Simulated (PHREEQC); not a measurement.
A solution holds 0.0013 mol NH4HS and 0.00012 mol NaAsO2 per kg of water, at 20 °C. Closed to the air; pH follows from the charge balance.

All values are PHREEQC results (ion-association model, wateq4f.dat), not measurements.

Each row changes one thing in this solution. Precipitation was switched off in this run.

| case | pH | ionic strength (mol/kgw) |
|---|---|---|
| as made | 8.80 | 0.00117 |
| NH4HS left out | 9.67 | 0.000120 |
| NH4HS from 0.0013 to 0.013 mol/kgw | 8.28 | 0.0123 |
| NaAsO2 left out | 8.20 | 0.00122 |
| temperature from 20 to 50 °C | … | 0.00114 |
| NaAsO2 from 0.00012 to 0.00024 mol/kgw | 9.17 | 0.00107 |
| NaAsO2 from 0.00012 to 0.00018 mol/kgw | 9.00 | … |
| NaAsO2 from 0.00012 to 0.000132 mol/kgw | 8.84 | … |

**Question.** Complete the blanks.

**Answer.** 
- temperature from 20 to 50 °C, pH: 8.00
- NaAsO2 from 0.00012 to 0.00018 mol/kgw, ionic strength (mol/kgw): 0.00112
- NaAsO2 from 0.00012 to 0.000132 mol/kgw, ionic strength (mol/kgw): 0.00116

At this temperature some constants are extrapolated from 25 °C, and those without enthalpy data are left unchanged. The polysulfide entries of wateq4f.dat were taken out for this run.
